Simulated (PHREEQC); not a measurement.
PHREEQC input (Pitzer model, pitzer.dat):

```
SOLUTION 1
  temp 31
  units mol/kgw
  pH 7 charge
  C(4) 0.022
  K 0.044
  S(6) 1.32e-05
  Mg 1.32e-05
  Cl 0.00062
  Na 0.00062
END
```

Output (species under 1e-08 mol/kgw left out):

```
Initial solution 1.

-----------------------------Solution composition------------------------------

	Elements           Molality       Moles

	C(4)              2.200e-02   2.200e-02
	Cl                6.200e-04   6.200e-04
	K                 4.400e-02   4.400e-02
	Mg                1.320e-05   1.320e-05
	Na                6.200e-04   6.200e-04
	S(6)              1.320e-05   1.320e-05

----------------------------Description of solution----------------------------

                                       pH  =  11.014      Charge balance
                                       pe  =   4.000
    Specific Conductance (µS/cm,  31°C)  = 6113
                        Density (g/cm³)  =   0.99802
                               Volume (L)  =   1.00510
                        Activity of water  =   0.999
                 Ionic strength (mol/kgw)  =   6.463e-02
                       Mass of water (kg)  =   1.000e+00
                 Total alkalinity (eq/kg)  =   4.400e-02
                       Total CO2 (mol/kg)  =   2.200e-02
                       Temperature (°C)  =  31.00
                  Electrical balance (eq)  =  -2.597e-14
 Percent error, 100*(Cat-|An|)/(Cat+|An|)  =  -0.00
                               Iterations  =  15
                         Gamma iterations  =   3
                      Osmotic coefficient  =   0.88334
                         Density of water  =   0.99534
                                  Total H  = 1.110164e+02
                                  Total O  = 5.557428e+01

----------------------------Distribution of species----------------------------

                                                    MacInnes  MacInnes
                                MacInnes       Log       Log       Log    mole V
   Species          Molality    Activity  Molality  Activity     Gamma  cm³/mol

   OH-             2.008e-03   1.629e-03    -2.697    -2.788    -0.091     -3.63
   H2O             5.551e+01   9.989e-01     1.744    -0.000     0.000     18.10
C(4)          2.200e-02
   CO3-2           1.998e-02   8.480e-03    -1.699    -2.072    -0.372     -2.35
   HCO3-           2.008e-03   1.603e-03    -2.697    -2.795    -0.098     25.45
   MgCO3           9.193e-06   9.193e-06    -5.037    -5.037     0.000    -17.09
   CO2             3.182e-08   3.197e-08    -7.497    -7.495     0.002     34.72
Cl            6.200e-04
   Cl-             6.200e-04   4.942e-04    -3.208    -3.306    -0.098     18.42
K             4.400e-02
   K+              4.400e-02   3.481e-02    -1.357    -1.458    -0.102      9.37
Mg            1.320e-05
   MgCO3           9.193e-06   9.193e-06    -5.037    -5.037     0.000    -17.09
   Mg+2            3.590e-06   1.173e-06    -5.445    -5.931    -0.486    -21.44
   MgOH+           4.169e-07   3.140e-07    -6.380    -6.503    -0.123     (0)
Na            6.200e-04
   Na+             6.200e-04   4.894e-04    -3.208    -3.310    -0.103     -0.89
S(6)          1.320e-05
   SO4-2           1.320e-05   5.327e-06    -4.879    -5.274    -0.394     16.11

------------------------------Saturation indices-------------------------------

  Phase               SI** log IAP   log K(304 K,   1 atm)

  Arcanite         -6.38     -8.19   -1.81  K2SO4
  Bischofite      -17.06    -12.55    4.52  MgCl2:6H2O
  Brucite          -0.70    -11.51  -10.81  Mg(OH)2
  Burkeite        -31.71    -32.48   -0.77  Na6CO3(SO4)2
  Carnallite      -21.75    -17.31    4.44  KMgCl3:6H2O
  CO2(g)           -5.96     -7.50   -1.54  CO2
  Epsomite         -9.40    -11.21   -1.81  MgSO4:7H2O
  Glaserite       -14.52    -18.23   -3.72  NaK3(SO4)2
  H2O(g)           -1.35     -0.00    1.35  H2O
  Halite           -8.21     -6.62    1.59  NaCl
  Hexahydrite      -9.62    -11.21   -1.58  MgSO4:6H2O
  Kainite         -15.78    -15.97   -0.19  KMgClSO4:3H2O
  Kalicinite       -4.60    -14.54   -9.94  KHCO3
  Kieserite       -10.83    -11.20   -0.37  MgSO4:H2O
  Leonhardite     -10.32    -11.21   -0.89  MgSO4:4H2O
  Leonite         -15.42    -19.40   -3.98  K2Mg(SO4)2:4H2O
  Magnesite        -0.15     -8.00   -7.86  MgCO3
  MgCl2_2H2O      -26.61    -12.54   14.07  MgCl2:2H2O
  MgCl2_4H2O      -19.40    -12.54    6.86  MgCl2:4H2O
  Mirabilite      -10.91    -11.90   -0.99  Na2SO4:10H2O
  Misenite       -103.86   -114.67  -10.81  K8H6(SO4)7
  Nahcolite        -5.65    -16.40  -10.74  NaHCO3
  Natron           -7.87     -8.70   -0.82  Na2CO3:10H2O
  Pentahydrite     -9.92    -11.21   -1.28  MgSO4:5H2O
  Schoenite       -15.07    -19.40   -4.33  K2Mg(SO4)2:6H2O
  Sylvite          -5.73     -4.76    0.96  KCl
  Thenardite      -11.57    -11.89   -0.33  Na2SO4
  Trona           -13.71    -25.09  -11.38  Na3H(CO3)2:2H2O

**For a gas, SI = log10(fugacity). Fugacity = pressure * phi / 1 atm.
  For ideal gases, phi = 1.
```

No solid was allowed to form. Rows of some solids may be left out of the saturation table. The pe isn't typed and stays at its default of 4, so the indices of metals, sulfur and redox gases mean little.
